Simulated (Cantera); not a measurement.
Standard-state values (1 bar) from the NASA 1993 polynomials, evaluated with Cantera. Values are per mole of reaction as written; species without (g) are pure solids or liquids, kept so even where they would boil at 1 bar. VN, VO: taken at fixed stoichiometry.

3 VO2(g) + VN = NO2(g) + 4 VO

```
T (K)  ΔH° (kJ)  ΔS° (J/K)  ΔG° (kJ)  log10 K
-----  --------  ---------  --------  -------
475         [?]        [?]       [?]      [?]
625      -760.5     -397.6    -512.0    42.79
775         [?]        [?]       [?]      [?]
925         [?]        [?]       [?]      [?]
1075        [?]        [?]       [?]      [?]
1225     -718.2     -351.3    -287.9    12.28
```

Question: Fill in the missing entries.

Answer: 
- 475, ΔH° (kJ): -768.7
- 475, ΔS° (J/K): -412.7
- 475, ΔG° (kJ): -572.7
- 475, log10 K: 62.98
- 775, ΔH° (kJ): -751.6
- 775, ΔS° (J/K): -384.8
- 775, ΔG° (kJ): -453.3
- 775, log10 K: 30.55
- 925, ΔH° (kJ): -741.6
- 925, ΔS° (J/K): -373.1
- 925, ΔG° (kJ): -396.5
- 925, log10 K: 22.39
- 1075, ΔH° (kJ): -730.5
- 1075, ΔS° (J/K): -362.0
- 1075, ΔG° (kJ): -341.4
- 1075, log10 K: 16.59
